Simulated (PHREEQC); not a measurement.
PHREEQC input (ion-association model, wateq4f.dat):

```
SOLUTION 1
  temp 25
  units mol/kgw
  pH 7 charge
  F 0.01
  N(-3) 0.009
  Cl 0.25
END
```

Output (species under 1e-10 mol/kgw left out):

```
Initial solution 1.

-----------------------------Solution composition------------------------------

	Elements           Molality       Moles

	Cl                2.500e-01   2.500e-01
	F                 1.000e-02   1.000e-02
	N(-3)             9.000e-03   9.000e-03

----------------------------Description of solution----------------------------

                                       pH  =   0.721      Charge balance
                                       pe  =   4.000
                        Activity of water  =   0.991
                 Ionic strength (mol/kgw)  =   2.501e-01
                       Mass of water (kg)  =   1.000e+00
                 Total alkalinity (eq/kg)  =  -2.510e-01
                       Temperature (°C)  =  25.00
                  Electrical balance (eq)  =  -1.800e-15
 Percent error, 100*(Cat-|An|)/(Cat+|An|)  =  -0.00
                               Iterations  =  10
                                  Total H  = 1.112994e+02
                                  Total O  = 5.550622e+01

----------------------------Distribution of species----------------------------

                                               Log       Log       Log    mole V
   Species          Molality    Activity  Molality  Activity     Gamma  cm³/mol

   H+              2.411e-01   1.902e-01    -0.618    -0.721    -0.103      0.00
   H2O             5.551e+01   9.913e-01     1.744    -0.004     0.000     18.07
Cl            2.500e-01
   Cl-             2.500e-01   1.737e-01    -0.602    -0.760    -0.158     (0)
F             1.000e-02
   HF              9.452e-03   1.001e-02    -2.024    -1.999     0.025     (0)
   H2F2            2.466e-04   2.612e-04    -3.608    -3.583     0.025     (0)
   F-              5.096e-05   3.510e-05    -4.293    -4.455    -0.162     (0)
   HF2-            1.958e-06   1.348e-06    -5.708    -5.870    -0.162     (0)
N(-3)         9.000e-03
   NH4+            9.000e-03   6.645e-03    -2.046    -2.178    -0.132     (0)

------------------------------Saturation indices-------------------------------

  Phase               SI** log IAP   log K(298 K,   1 atm)

  H2(g)            -9.44    -12.59   -3.15  H2
  H2O(g)           -1.51     -0.00    1.51  H2O
  NH3(g)          -12.47    -10.70    1.77  NH3
  O2(g)           -64.31    -67.20   -2.89  O2

**For a gas, SI = log10(fugacity). Fugacity = pressure * phi / 1 atm.
  For ideal gases, phi = 1.
```

Precipitation was switched off in this run. Species that the database lacks are ignored. Rows of some solids may be left out of the saturation table. The pe isn't typed and stays at its default of 4, so the indices of metals, sulfur and redox gases mean little.
